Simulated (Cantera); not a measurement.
Mixture: 5.81 % C2H4, 19.8 % O2, 74.4 % N2, at 2.20 bar, adiabatic and at constant volume. Ignition delay is the time to a rise of 400 K.

Model: GRI-Mech 3.0 (53 species, 325 reactions), integrated in Cantera. GRI-Mech 3.0 was tuned for natural gas; its chemistry of ethylene as a main component is partial and can be far from experiment.

Q: At T0 = 1275 K, what is the delay, and which 6 reactions control it most (d ln τ / d ln k, from doubling and halving each rate constant)?

A: The delay is 99.9 µs.
```tsv
reaction	d ln τ / d ln k	faster rate
C2H3 + O2 <=> CH2CHO + O	-1.29	shortens it
H + O2 <=> O + OH	-1.15	shortens it
C2H3 + O2 <=> CH2O + HCO	1.15	lengthens it
C2H4 + O <=> CH2CHO + H	-1.11	shortens it
C2H4 + O <=> CH3 + HCO	1.06	lengthens it
C2H4 + H (+M) <=> C2H5 (+M)	0.48	lengthens it
```
